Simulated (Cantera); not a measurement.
A freely propagating, adiabatic, planar premixed flame of C2H6 : O2 : N2 = 1 : 3.65 : 13.7 (molar parts), equivalence ratio 0.96, unburnt at 650 K and 263 Torr; mixture-averaged transport, grid criteria slope 0.08 and curve 0.16, no radiation.

Detailed kinetics in Cantera: GRI-Mech 3.0 (53 species, 325 reactions). Burning velocities carry a grid error of a few per cent, more on coarse grids.

Q: Predict: laminar burning velocity; thermal thickness; peak x(CO); peak x(C2H); peak x(HCN); peak x(CH2CO).

A: 
- laminar burning velocity: 186 cm/s
- thermal thickness: 0.721 mm
- peak x(CO): 0.0665
- peak x(C2H): 3.00e-6
- peak x(HCN): 4.04e-6
- peak x(CH2CO): 0.000923
